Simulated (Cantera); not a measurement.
Input (Python, Cantera) and output of one run.

```python
import numpy as np
import cantera as ct

gas_names = """
    CL CLO CL2 H HCL HNO HNO2 HNO3 HOCL HO2 H2 H2O H2O2 N NH NH2 NH3 NH2OH NO NO2 NO3 N2 N2H2 N2H4 N2O O
    OH O2 O3 Ti TiCL TiCL2 TiCL3 TiCL4 TiO TiOCL TiOCL2 TiO2
""".split()
cond_names = """
    H2O(s) H2O(L) NH4CL(a) NH4CL(b) Ti(a) Ti(b) Ti(L) TiCL2(s) TiCL3(s) TiCL4(L) TiN(s) TiN(L) TiO(a)
    TiO(b) TiO(L) TiO2(ru) TiO2(L) Ti2O3(a) Ti2O3(b) Ti2O3(L) Ti3O5(a) Ti3O5(b) Ti3O5(L) Ti4O7(s)
    Ti4O7(L)
""".split()


# ... load() reads the species with a 1 bar reference pressure and builds the phases ...
atoms = {
    'TiCl4': {'Ti': 1, 'CL': 4},
    'NH3': {'N': 1, 'H': 3},
    'O2': {'O': 2},
}
top_T = {'TiCL2(s)': 1300, 'TiCL3(s)': 1000}  # K; cautious upper limits of use, not melting points


# ... equilibrate(T, P, feed) seeds the gas with the atoms and calls Mixture.equilibrate('TP', solver="vcs", rtol=1e-11, max_steps=5000) ...
results = []
feed = {'TiCl4': 1, 'NH3': 0.95, 'O2': 3.2}  # mol
T = 1348  # K
P = 120  # Pa
mix = equilibrate(T, P, feed)
results.append((T, P, feed, dict(zip(mix.species_names, mix.species_moles))))
print(gas.report(threshold=0.0001))
for i in range(1, mix.n_phases):
    print(f"{mix.phase(i).name:16s} {mix.phase_moles(i):12.5e} mol")
```

Result:

```
       temperature   1348 K
          pressure   120 Pa
           density   0.00038011 kg/m^3
  mean mol. weight   35.502 kg/kmol
   phase of matter   gas

                          1 kg             1 kmol
                     ---------------   ---------------
          enthalpy         1.316e+05        4.6723e+06  J
   internal energy       -1.8409e+05       -6.5356e+06  J
           entropy            8604.8        3.0549e+05  J/K
    Gibbs function       -1.1468e+07       -4.0713e+08  J
 heat capacity c_p            938.86             33332  J/K
 heat capacity c_v            704.67             25017  J/K

                      mass frac. Y      mole frac. X     chem. pot. / RT
                     ---------------   ---------------   ---------------
                CL           0.10832           0.10848           -19.963
               CL2          0.080217          0.040167           -39.927
               HCL           0.44459           0.43293           -40.887
               H2O         0.0025593         0.0050435           -59.471
                NO        0.00017585        0.00020807           -35.135
                N2          0.058184          0.073737           -35.022
                O2           0.30583           0.33933           -35.249
     [  +31 minor]        0.00011842        0.00010112

Ti(b)             0.00000e+00 mol
TiCL4(L)          0.00000e+00 mol
TiN(s)            0.00000e+00 mol
TiO(b)            0.00000e+00 mol
TiO2(ru)          9.99996e-01 mol
Ti2O3(b)          0.00000e+00 mol
Ti3O5(b)          0.00000e+00 mol
Ti4O7(s)          0.00000e+00 mol
```

Equilibrium computed with Cantera from the NASA thermochemical tables; the gas is ideal and each condensed phase is pure.
